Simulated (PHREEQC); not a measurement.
PHREEQC input (ion-association model, phreeqc.dat):

```
SOLUTION 1
  temp 90
  units mmol/kgw
  pH 7 charge
  N(5) 36
  Cu(2) 18
  B 0.084
END
```

Output:

```
Initial solution 1.

-----------------------------Solution composition------------------------------

	Elements           Molality       Moles

	B                 8.400e-05   8.400e-05
	Cu(2)             1.800e-02   1.800e-02
	N(5)              3.600e-02   3.600e-02

----------------------------Description of solution----------------------------

                                       pH  =   3.889      Charge balance
                                       pe  =   4.000
    Specific Conductance (µS/cm,  90°C)  = 10336
                        Density (g/cm³)  =   0.96794
                               Volume (L)  =   1.03662
                        Activity of water  =   0.999
                 Ionic strength (mol/kgw)  =   5.392e-02
                       Mass of water (kg)  =   1.000e+00
                 Total alkalinity (eq/kg)  =  -3.761e-15
                       Temperature (°C)  =  90.00
                  Electrical balance (eq)  =   1.022e-12
 Percent error, 100*(Cat-|An|)/(Cat+|An|)  =   0.00
                               Iterations  =   9
                                  Total H  = 1.110130e+02
                                  Total O  = 5.561462e+01

----------------------------Distribution of species----------------------------

                                               Log       Log       Log    mole V
   Species          Molality    Activity  Molality  Activity     Gamma  cm³/mol

   H+              1.551e-04   1.292e-04    -3.809    -3.889    -0.079      0.00
   OH-             3.890e-09   3.044e-09    -8.410    -8.517    -0.106     -4.79
   H2O             5.551e+01   9.991e-01     1.744    -0.000     0.000     18.66
B             8.400e-05
   H3BO3           8.400e-05   8.505e-05    -4.076    -4.070     0.005     42.04
   H2BO3-          1.265e-09   1.003e-09    -8.898    -8.999    -0.101     (0)
Cu(2)         1.800e-02
   Cu+2            1.784e-02   7.634e-03    -1.748    -2.117    -0.369    -27.98
   Cu2(OH)2+2      7.718e-05   3.050e-05    -4.112    -4.516    -0.403     (0)
   CuOH+           7.487e-07   5.903e-07    -6.126    -6.229    -0.103     (0)
   Cu(OH)2         9.419e-09   9.536e-09    -8.026    -8.021     0.005     (0)
   Cu(OH)3-        5.604e-18   4.443e-18   -17.252   -17.352    -0.101     (0)
   Cu(OH)4-2       1.735e-26   6.855e-27   -25.761   -26.164    -0.403     (0)
H(0)          1.372e-19
   H2              6.862e-20   6.947e-20   -19.164   -19.158     0.005     28.57
N(5)          3.600e-02
   NO3-            3.600e-02   2.795e-02    -1.444    -1.554    -0.110     32.59
O(0)          2.842e-37
   O2              1.421e-37   1.439e-37   -36.847   -36.842     0.005     33.54

------------------------------Saturation indices-------------------------------

  Phase               SI** log IAP   log K(363 K,   1 atm)

  H2(g)           -16.04    -19.16   -3.12  H2
  H2O(g)           -0.16     -0.00    0.16  H2O
  O2(g)           -33.73    -36.84   -3.11  O2

**For a gas, SI = log10(fugacity). Fugacity = pressure * phi / 1 atm.
  For ideal gases, phi = 1.
```

This is a speciation only: nothing precipitates in the calculation. Complexes and solids missing from the database can't appear. Away from 25 °C the constants follow the database's enthalpies or fits; those with neither stay at their 25 °C values. Rows of some solids may be left out of the saturation table. The pe isn't typed and stays at its default of 4, so the indices of metals, sulfur and redox gases mean little. Solids whose constants lack an enthalpy keep their 25 °C log K in the table.
